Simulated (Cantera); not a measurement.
**Adiabatic ignition**

An adiabatic, constant-pressure homogeneous reactor starts with C₂H₄ : O₂ : N₂ = 1 : 1.2 : 4.51 (molar parts), equivalence ratio 2.5, at 1750 K and 760 Torr.

Detailed kinetics in Cantera: GRI-Mech 3.0 (53 species, 325 reactions). GRI-Mech 3.0 was tuned for natural gas; its chemistry of ethylene as a main component is partial and can be far from experiment.

| t (s) | T (K) | x C₂H₄ | x O₂ | x H₂O₂ | x C₂H₆ | x HO₂ |
|---|---|---|---|---|---|---|
| 8.00e-6 | 1768 | 0.134 | 0.167 | 8.39e-5 | 1.26e-5 | 0.00177 |
| 1.75e-5 | 2777 | 0.000119 | 0.00510 | 2.63e-7 | 4.03e-7 | 2.56e-6 |
| 3.83e-5 | 2862 | 1.99e-5 | 9.16e-6 | 2.08e-9 | 8.50e-8 | 1.20e-8 |
| 8.37e-5 | 2839 | 4.82e-6 | 5.10e-6 | 1.10e-9 | 2.14e-8 | 7.00e-9 |
| 0.000183 | 2813 | 9.98e-8 | 4.70e-6 | 8.32e-10 | 3.24e-10 | 5.72e-9 |
| 0.000400 | 2777 | 4.09e-12 | 7.35e-6 | 1.07e-9 | <1e-12 | 7.50e-9 |
| 0.000875 | 2744 | <1e-12 | 1.14e-5 | 1.40e-9 | <1e-12 | 9.84e-9 |
| 0.00191 | 2738 | <1e-12 | 1.26e-5 | 1.51e-9 | <1e-12 | 1.05e-8 |
| 0.00418 | 2739 | <1e-12 | 1.28e-5 | 1.52e-9 | <1e-12 | 1.07e-8 |
| 0.00915 | 2739 | <1e-12 | 1.28e-5 | 1.52e-9 | <1e-12 | 1.07e-8 |
| 0.0200 | 2739 | <1e-12 | 1.28e-5 | 1.52e-9 | <1e-12 | 1.07e-8 |
| 0.0437 | 2739 | <1e-12 | 1.28e-5 | 1.52e-9 | <1e-12 | 1.07e-8 |
| 0.0956 | 2739 | <1e-12 | 1.28e-5 | 1.52e-9 | <1e-12 | 1.07e-8 |
| 0.209 | 2739 | <1e-12 | 1.28e-5 | 1.52e-9 | <1e-12 | 1.07e-8 |
| 0.457 | 2739 | <1e-12 | 1.28e-5 | 1.52e-9 | <1e-12 | 1.07e-8 |
| 1.00 | 2739 | <1e-12 | 1.28e-5 | 1.52e-9 | <1e-12 | 1.07e-8 |
x: mole fraction; the columns are a selection and need not sum to one.

```
Property                                                             Value
---------------------------------  ---------------------------------------
time of steepest temperature rise                                  13.3 µs
temperature at 1.00 s                                               2739 K
equilibrium temperature                                             2739 K
x(C₂H₄) at 1.00 s                    <1e-12 (gas-phase equilibrium <1e-12)
x(O₂) at 1.00 s                    1.28e-5 (gas-phase equilibrium 1.28e-5)
x(H₂O₂) at 1.00 s                  1.52e-9 (gas-phase equilibrium 1.52e-9)
```
